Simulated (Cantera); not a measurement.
A Cantera script and what it prints.

```python
import numpy as np
import cantera as ct

gas_names = """
    O2 CO
""".split()
cond_names = """
    Ti(b) TiC(s) TiO(b) TiO2(ru) Ti2O3(b) Ti3O5(b) Ti4O7(s)
""".split()


# ... load() reads the species with a 1 bar reference pressure and builds the phases ...
species = {s.name: s for s in load("nasa_gas.yaml", gas_names) + load("nasa_condensed.yaml", cond_names)}
T = 1600
g = {n: (s.thermo.h(T) - T * s.thermo.s(T)) / (ct.gas_constant * T * np.log(10)) for n, s in species.items()}
valid = cond_names  # the entries whose range holds T


def stable(la, lb):
    # potentials (over RT ln 10) of the two non-metals from log10 p(O2) and log10 p(CO) in bar
    mu = {}
    mu["O"] = (g["O2"] + la) / 2
    mu["C"] = (g["CO"] + lb - 1 * mu["O"]) / 1
    cost = {}
    for n in valid:
        c = species[n].composition
        cost[n] = (g[n] - sum(c.get(e, 0) * m for e, m in mu.items())) / c["Ti"]
    return min(cost, key=cost.get)


results = []
for lb in [1, -0.2, -1.4, -2.5, -3.7, -4.9, -6.1, -7.3, -8.5, -9.6, -10.8, -12]:
    row = [stable(la, lb) for la in [-24, -22.9, -21.7, -20.6, -19.4, -18.3, -17.1, -16, -14.9, -13.7, -12.6, -11.4, -10.3, -9.1, -8, -6.9, -5.7, -4.6, -3.4, -2.3, -1.1, 0]]
    results.append(row)
    print(f"{lb:6.1f}  " + " ".join(f"{valid.index(n):x}" for n in row))
print("key: " + ", ".join(f"{i:x} {n}" for i, n in enumerate(valid)))
```

Output:

```
   1.0  1 1 1 1 1 1 1 1 5 6 3 3 3 3 3 3 3 3 3 3 3 3
  -0.2  1 1 1 1 1 1 1 5 5 6 3 3 3 3 3 3 3 3 3 3 3 3
  -1.4  1 1 1 1 1 1 4 5 5 6 3 3 3 3 3 3 3 3 3 3 3 3
  -2.5  1 1 1 1 1 4 4 5 5 6 3 3 3 3 3 3 3 3 3 3 3 3
  -3.7  1 1 1 1 4 4 4 5 5 6 3 3 3 3 3 3 3 3 3 3 3 3
  -4.9  1 1 1 1 4 4 4 5 5 6 3 3 3 3 3 3 3 3 3 3 3 3
  -6.1  1 1 2 2 4 4 4 5 5 6 3 3 3 3 3 3 3 3 3 3 3 3
  -7.3  1 2 2 2 4 4 4 5 5 6 3 3 3 3 3 3 3 3 3 3 3 3
  -8.5  2 2 2 2 4 4 4 5 5 6 3 3 3 3 3 3 3 3 3 3 3 3
  -9.6  2 2 2 2 4 4 4 5 5 6 3 3 3 3 3 3 3 3 3 3 3 3
 -10.8  2 2 2 2 4 4 4 5 5 6 3 3 3 3 3 3 3 3 3 3 3 3
 -12.0  2 2 2 2 4 4 4 5 5 6 3 3 3 3 3 3 3 3 3 3 3 3
key: 0 Ti(b), 1 TiC(s), 2 TiO(b), 3 TiO2(ru), 4 Ti2O3(b), 5 Ti3O5(b), 6 Ti4O7(s)
```

Cantera with NASA thermochemical tables; ideal gases at 1 bar, condensed phases pure. TiC, TiO: taken at fixed stoichiometry. Not in the tables: Magnéli phases beyond Ti4O7, TiC-TiO solid solutions. Part of the grid cannot be reached: there another gas would pass 10 bar, or a non-metal would condense.
